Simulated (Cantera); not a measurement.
Input: 1 mol SiC, 1.8 mol CO2, 10 mol N2, at 2200 K and 0.133 bar.

Equilibrium computed with Cantera from the NASA thermochemical tables; the gas is ideal and each condensed phase is pure. Candidate condensed phases: C, Si, SiC, SiO2, Si2N2O, Si3N4; 34 gas species. The tables' values for SiN are old estimates; treat these amounts as uncertain. Equilibrium is a limit: real reactors are often held back by kinetics, nucleation or transport.

Base state: N2 0.734, CO 0.199, SiO 0.0652, Si 0.00143, Si2C 8.37e-5, SiN 7.54e-5, Si2N 4.30e-5, Si2 1.18e-5 (mole fractions); condensed: SiC(s).

### Question
What changes in the equilibrium state with this change: pressure from 0.133 bar to 7.80 mbar?

### Answer
```
species       before     after
-----------  -------  --------
N2             0.734     0.725
CO             0.199     0.203
SiO           0.0652    0.0583
Si           0.00143    0.0132
Si2          1.18e-5   5.95e-5
SiC2         5.93e-6   2.11e-5
Si2C         8.37e-5  0.000261
SiC(s), mol   0.0871         0
```

### Question
What changes in the equilibrium state with this change: pressure from 0.133 bar to 7.60 Pa?

### Answer
| species | before | after |
|---|---|---|
| N2 | 0.734 | 0.725 |
| CO | 0.199 | 0.203 |
| SiO | 0.0652 | 0.0580 |
| Si | 0.00143 | 0.0145 |
| Si2C | 8.37e-5 | 3.25e-8 |
| Si2N | 4.30e-5 | 5.97e-8 |
| Si2 | 1.18e-5 | 6.91e-7 |
| SiN | 7.54e-5 | 1.81e-5 |
| SiC(s), mol | 0.0871 | 0 |
